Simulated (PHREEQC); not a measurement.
PHREEQC input (ion-association model, wateq4f.dat):

```
SOLUTION 1
  temp 25
  units mol/kgw
  pH 7 charge
  Se(4) 0.001
  N(-3) 0.0055
  Cl 0.273
  Fe(3) 0.091
END
```

Output (species under 1e-08 mol/kgw left out):

```
Initial solution 1.

-----------------------------Solution composition------------------------------

	Elements           Molality       Moles

	Cl                2.730e-01   2.730e-01
	Fe(3)             9.100e-02   9.100e-02
	N(-3)             5.500e-03   5.500e-03
	Se(4)             1.000e-03   1.000e-03

----------------------------Description of solution----------------------------

                                       pH  =   1.931      Charge balance
                                       pe  =   4.000
                        Activity of water  =   0.995
                 Ionic strength (mol/kgw)  =   3.723e-01
                       Mass of water (kg)  =   1.000e+00
                 Total alkalinity (eq/kg)  =  -1.785e-01
                       Temperature (°C)  =  25.00
                  Electrical balance (eq)  =   1.036e-12
 Percent error, 100*(Cat-|An|)/(Cat+|An|)  =   0.00
                               Iterations  =  14
                                  Total H  = 1.110718e+02
                                  Total O  = 5.552967e+01

----------------------------Distribution of species----------------------------

                                               Log       Log       Log    mole V
   Species          Molality    Activity  Molality  Activity     Gamma  cm³/mol

   H+              1.514e-02   1.172e-02    -1.820    -1.931    -0.111      0.00
   H2O             5.551e+01   9.946e-01     1.744    -0.002     0.000     18.07
Cl            2.730e-01
   Cl-             2.153e-01   1.432e-01    -0.667    -0.844    -0.177     (0)
   FeCl+2          4.048e-02   9.672e-03    -1.393    -2.014    -0.622     (0)
   FeCl2+          8.465e-03   6.185e-03    -2.072    -2.209    -0.136     (0)
   FeCl3           8.127e-05   8.855e-05    -4.090    -4.053     0.037     (0)
Fe(3)         9.100e-02
   FeCl+2          4.048e-02   9.672e-03    -1.393    -2.014    -0.622     (0)
   Fe+3            2.231e-02   2.237e-03    -1.651    -2.650    -0.999     (0)
   FeCl2+          8.465e-03   6.185e-03    -2.072    -2.209    -0.136     (0)
   Fe2(OH)2+4      6.129e-03   4.041e-05    -2.213    -4.394    -2.181     (0)
   FeOH+2          5.128e-03   1.225e-03    -2.290    -2.912    -0.622     (0)
   Fe3(OH)4+5      7.428e-04   2.906e-07    -3.129    -6.537    -3.408     (0)
   FeCl3           8.127e-05   8.855e-05    -4.090    -4.053     0.037     (0)
   Fe(OH)2+        4.855e-05   3.442e-05    -4.314    -4.463    -0.149     (0)
N(-3)         5.500e-03
   NH4+            5.500e-03   4.018e-03    -2.260    -2.396    -0.136     (0)
Se(4)         1.000e-03
   H2SeO3          8.155e-04   8.885e-04    -3.089    -3.051     0.037     (0)
   HSeO3-          1.845e-04   1.348e-04    -3.734    -3.870    -0.136     (0)

------------------------------Saturation indices-------------------------------

  Phase               SI** log IAP   log K(298 K,   1 atm)

  Fe(OH)2.7Cl.3     5.34      2.30   -3.04  Fe(OH)2.7Cl0.3
  Fe(OH)3(a)       -1.76      3.14    4.89  Fe(OH)3
  Fe2(SeO3)3       -1.19    -36.62  -35.43  Fe2(SeO3)3
  Goethite          4.14      3.14   -1.00  FeOOH
  H2(g)           -11.86    -15.01   -3.15  H2
  H2O(g)           -1.51     -0.00    1.51  H2O
  Hematite         10.29      6.28   -4.01  Fe2O3
  Maghemite        -0.11      6.28    6.39  Fe2O3
  NH3(g)          -11.48     -9.71    1.77  NH3
  O2(g)           -59.47    -62.36   -2.89  O2
  SeO2             -5.92    -14.30   -8.38  SeO2

**For a gas, SI = log10(fugacity). Fugacity = pressure * phi / 1 atm.
  For ideal gases, phi = 1.
```

No solid was allowed to form. The solution is supersaturated, for example in Hematite (slow to form), Goethite (slow to form), so a real one may precipitate; this is no full list. Complexes and solids missing from the database can't appear. Rows of some solids may be left out of the saturation table. The pe isn't typed and stays at its default of 4, so the indices of metals, sulfur and redox gases mean little.
